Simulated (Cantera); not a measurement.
A perfectly stirred reactor is fed with C₂H₆ : O₂ : N₂ = 0.0032 : 0.019 : 1 (molar parts), equivalence ratio 0.59, at 1.80 bar; it is held at 1525 K, and followed from long to short residence time.

Model: GRI-Mech 3.0 (53 species, 325 reactions), integrated in Cantera.

Question: Predict: x(C₂H₆) at τ = 7.20 s; x(O₂) at τ = 7.20 s; x(O) at τ = 7.20 s; x(HO₂) at τ = 7.20 s; x(OH) at τ = 7.20 s; x(C₂H₆) at τ = 29.0 ms; x(O₂) at τ = 29.0 ms; x(O) at τ = 29.0 ms; x(HO₂) at τ = 29.0 ms; x(OH) at τ = 29.0 ms.

Answer: 
- x(C₂H₆) at τ = 7.20 s = 4.57e-8
- x(O₂) at τ = 7.20 s = 0.00761
- x(O) at τ = 7.20 s = 3.57e-6
- x(HO₂) at τ = 7.20 s = 6.19e-8
- x(OH) at τ = 7.20 s = 3.45e-5
- x(C₂H₆) at τ = 29.0 ms = 1.55e-6
- x(O₂) at τ = 29.0 ms = 0.00773
- x(O) at τ = 29.0 ms = 9.82e-5
- x(HO₂) at τ = 29.0 ms = 1.27e-6
- x(OH) at τ = 29.0 ms = 0.000179
